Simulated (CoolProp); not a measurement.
A single-stage vapour-compression cycle with R1234ze(E): evaporating at 221.15 K (dew point), condensing at 263.15 K (bubble point), superheat 8 K, subcooling 2 K, compressor efficiency 0.7, no pressure losses. Each further row changes one setting.

The numbers come from the reference Helmholtz-energy equation of state, Thol 2016 in CoolProp.

```
case                              cooling COP  pressure ratio  discharge temperature (K)  refrigerating effect (kJ/kg)  volumetric capacity (kJ/m³)
--------------------------------  -----------  --------------  -------------------------  ----------------------------  ---------------------------
as stated                                3.17            7.95                      297.0                           169                          190
evaporating temperature 226.15 K          ___             ___                        ___                           173                          256
condensing temperature 258.15 K           ___            6.47                      290.0                           176                          197
subcooling 7 K                            ___            7.95                      297.0                           176                          197
superheat 18 K                           3.17            7.95                      308.2                           177                          190
compressor efficiency 0.6                2.71            7.95                        ___                           169                          190
```

Question: Some entries are withheld; supply them.

Answer: 
- evaporating temperature 226.15 K, cooling COP: 3.76
- evaporating temperature 226.15 K, pressure ratio: 5.91
- evaporating temperature 226.15 K, discharge temperature (K): 292.8
- condensing temperature 258.15 K, cooling COP: 3.68
- subcooling 7 K, cooling COP: 3.29
- compressor efficiency 0.6, discharge temperature (K): 306.9
